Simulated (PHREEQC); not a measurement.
Solution (31 °C): 0.48 mol/kgw Na2CO3 and 3.3 mol/kgw KBr. Closed to the air; pH follows from the charge balance.

Computed with PHREEQC (Pitzer model, pitzer.dat).

### Question
Give the saturation index SI = log(IAP/K) of Nahcolite (NaHCO3), Trona (Na3H(CO3)2:2H2O), before anything precipitates. Which could form?

### Answer
Nahcolite -2.36; Trona -3.66. All of them are undersaturated. (pH 11.44.)

In brines, pH and single-ion activities rest on the MacInnes convention.
